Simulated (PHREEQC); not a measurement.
Solution (39 °C): 2 mmol/kgw Fe2(SO4)3 and 0.035 mmol/kgw CdBr2. Closed to the air; pH follows from the charge balance.

Model: ion-association model, phreeqc.dat, run in PHREEQC.

**Question.** Give the saturation index SI = log(IAP/K) of Hematite (Fe2O3), Goethite (FeOOH), before anything precipitates. Which could form?

**Answer.** Hematite +13.94; Goethite +5.93. Supersaturated: Hematite, Goethite. (pH 2.88.)

Constants without temperature data keep their 25 °C values here.

A positive SI says that a solid can form, not how fast.
